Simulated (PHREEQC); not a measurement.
0.09 g of hydrous ferric oxide (600 m²/g; 0.2 weak and 0.005 strong sites per Fe, Dzombak-Morel constants, diffuse double layer) in 1 kg of water with 0.05 mol/kgw of an inert sodium salt and 1.1e-05 mol CdCl2 and 0.00025 mol CuSO4, at 25 °C; the pH is set by adding NaOH or the inert anion's acid. Oxygen alone is held at its pressure in air (log pO2 = -0.68). CO2 from the air is kept out. Precipitation was switched off in this run.

Model: ion-association model, wateq4f.dat, run in PHREEQC.

| pH | Cd sorbed (%) | S sorbed (%) | Cu sorbed (%) | surface charge σ (C/m²) | surface potential ψ (mV) |
|---|---|---|---|---|---|
| 4 | 0.0 | 29.7 | 0.8 | 0.093 | 101 |
| 4.75 | 0.0 | 26.2 | 5.2 | 0.086 | 97 |
| 5.5 | 0.0 | (withheld) | 32.1 | (withheld) | 96 |
| 6.25 | 0.1 | 17.1 | 54.6 | 0.100 | (withheld) |
| 7 | 0.1 | 14.8 | 58.8 | (withheld) | 111 |
| 7.75 | 1.4 | 7.3 | 51.9 | 0.088 | 98 |
| 8.5 | 23.2 | (withheld) | 42.6 | (withheld) | 67 |
| 9.25 | 86.1 | 0.0 | 36.3 | (withheld) | 28 |
| 10 | 99.1 | 0.0 | 33.4 | -0.007 | -14 |

**Question.** Fill in the missing entries.

**Answer.** 
- 5.5, S sorbed (%): 19.8
- 5.5, surface charge σ (C/m²): 0.084
- 6.25, surface potential ψ (mV): 105
- 7, surface charge σ (C/m²): 0.113
- 8.5, S sorbed (%): 0.7
- 8.5, surface charge σ (C/m²): 0.045
- 9.25, surface charge σ (C/m²): 0.015

Along this series the solution becomes supersaturated in solids that the run did not let form, among them Cu(OH)2, Brochantite, Antlerite. Complexes and solids missing from the database can't appear. The database's constant for dissolved Cu(OH)2 is higher than later reviews accept.
